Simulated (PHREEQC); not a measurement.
PHREEQC input (ion-association model, phreeqc.dat):

```
SOLUTION 1
  temp 50
  units mol/kgw
  pH 7 charge
  C(4) 0.00024
END
```

Output:

```
Initial solution 1.

-----------------------------Solution composition------------------------------

	Elements           Molality       Moles

	C(4)              2.400e-04   2.400e-04

----------------------------Description of solution----------------------------

                                       pH  =   4.963      Charge balance
                                       pe  =   4.000
    Specific Conductance (µS/cm,  50°C)  = 6
                        Density (g/cm³)  =   0.98803
                               Volume (L)  =   1.01212
                        Activity of water  =   1.000
                 Ionic strength (mol/kgw)  =   1.094e-05
                       Mass of water (kg)  =   1.000e+00
                 Total alkalinity (eq/kg)  =   1.705e-15
                       Total CO2 (mol/kg)  =   2.400e-04
                       Temperature (°C)  =  50.00
                  Electrical balance (eq)  =  -1.705e-15
 Percent error, 100*(Cat-|An|)/(Cat+|An|)  =  -0.00
                               Iterations  =   7
                                  Total H  = 1.110125e+02
                                  Total O  = 5.550671e+01

----------------------------Distribution of species----------------------------

                                               Log       Log       Log    mole V
   Species          Molality    Activity  Molality  Activity     Gamma  cm³/mol

   H+              1.094e-05   1.089e-05    -4.961    -4.963    -0.002      0.00
   OH-             5.045e-09   5.024e-09    -8.297    -8.299    -0.002     -3.83
   H2O             5.551e+01   1.000e+00     1.744    -0.000     0.000     18.23
C(4)          2.400e-04
   CO2             2.291e-04   2.291e-04    -3.640    -3.640     0.000     35.66
   HCO3-           1.093e-05   1.089e-05    -4.961    -4.963    -0.002     25.67
   (CO2)2          1.970e-09   1.970e-09    -8.706    -8.706     0.000     71.32
   CO3-2           6.799e-11   6.689e-11   -10.168   -10.175    -0.007     -5.43
H(0)          1.336e-21
   H2              6.678e-22   6.678e-22   -21.175   -21.175     0.000     28.59
O(0)          0.000e+00
   O2              0.000e+00   0.000e+00   -42.585   -42.585     0.000     31.92

------------------------------Saturation indices-------------------------------

  Phase               SI** log IAP   log K(323 K,   1 atm)

  CO2(g)           -1.93     -3.64   -1.71  CO2
  H2(g)           -18.04    -21.18   -3.14  H2
  H2O(g)           -0.92     -0.00    0.92  H2O
  O2(g)           -39.56    -42.59   -3.03  O2

**For a gas, SI = log10(fugacity). Fugacity = pressure * phi / 1 atm.
  For ideal gases, phi = 1.
```

No solid was allowed to form. Away from 25 °C the constants follow the database's enthalpies or fits; those with neither stay at their 25 °C values. Rows of some solids may be left out of the saturation table. The pe isn't typed and stays at its default of 4, so the indices of metals, sulfur and redox gases mean little. Solids whose constants lack an enthalpy keep their 25 °C log K in the table.
